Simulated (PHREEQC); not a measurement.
PHREEQC input (ion-association model, wateq4f.dat):

```
SOLUTION 1
  temp 25
  units mol/kgw
  pH 7 charge
  Cl 0.116
  Ni 0.058
END
```

Output (species under 1e-12 mol/kgw left out):

```
Initial solution 1.

-----------------------------Solution composition------------------------------

	Elements           Molality       Moles

	Cl                1.160e-01   1.160e-01
	Ni                5.800e-02   5.800e-02

----------------------------Description of solution----------------------------

                                       pH  =   5.799      Charge balance
                                       pe  =   4.000
                        Activity of water  =   0.997
                 Ionic strength (mol/kgw)  =   1.620e-01
                       Mass of water (kg)  =   1.000e+00
                 Total alkalinity (eq/kg)  =   3.334e-15
                       Temperature (°C)  =  25.00
                  Electrical balance (eq)  =   9.365e-13
 Percent error, 100*(Cat-|An|)/(Cat+|An|)  =   0.00
                               Iterations  =   5
                                  Total H  = 1.110124e+02
                                  Total O  = 5.550622e+01

----------------------------Distribution of species----------------------------

                                               Log       Log       Log    mole V
   Species          Molality    Activity  Molality  Activity     Gamma  cm³/mol

   H+              1.973e-06   1.590e-06    -5.705    -5.799    -0.094      0.00
   OH-             8.675e-09   6.279e-09    -8.062    -8.202    -0.140     (0)
   H2O             5.551e+01   9.972e-01     1.744    -0.001     0.000     18.07
Cl            1.160e-01
   Cl-             1.095e-01   7.974e-02    -0.960    -1.098    -0.138     (0)
   NiCl+           4.540e-03   3.431e-03    -2.343    -2.465    -0.122     (0)
   NiCl2           9.571e-04   9.935e-04    -3.019    -3.003     0.016     (0)
Ni            5.800e-02
   Ni+2            5.250e-02   1.713e-02    -1.280    -1.766    -0.486     (0)
   NiCl+           4.540e-03   3.431e-03    -2.343    -2.465    -0.122     (0)
   NiCl2           9.571e-04   9.935e-04    -3.019    -3.003     0.016     (0)
   NiOH+           1.963e-06   1.483e-06    -5.707    -5.829    -0.122     (0)
   Ni(OH)2         6.494e-10   6.741e-10    -9.187    -9.171     0.016     (0)

------------------------------Saturation indices-------------------------------

  Phase               SI** log IAP   log K(298 K,   1 atm)

  Bunsenite        -2.62      9.83   12.45  NiO
  H2(g)           -19.60    -22.75   -3.15  H2
  H2O(g)           -1.51     -0.00    1.51  H2O
  Ni(OH)2          -0.97      9.83   10.80  Ni(OH)2
  O2(g)           -44.00    -46.89   -2.89  O2

**For a gas, SI = log10(fugacity). Fugacity = pressure * phi / 1 atm.
  For ideal gases, phi = 1.
```

Precipitation was switched off in this run. Complexes and solids missing from the database can't appear. Rows of some solids may be left out of the saturation table. The pe isn't typed and stays at its default of 4, so the indices of metals, sulfur and redox gases mean little.
